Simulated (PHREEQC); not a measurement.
Solution (25 °C): 0.001 mol HF and 3.4e-05 mol H2SiF6 per kg of water. Closed to the air; pH follows from the charge balance.

Model: ion-association model, wateq4f.dat, run in PHREEQC.

Task: Give the saturation index SI = log(IAP/K) of SiO2(a) (SiO2), Chalcedony (SiO2), Quartz (SiO2), before anything precipitates. Which could form?

Result: SiO2(a) -1.76; Chalcedony -0.92; Quartz -0.49. All of them are undersaturated. (pH 3.21.)

SiF6-2 is the database's only silicon fluoride.
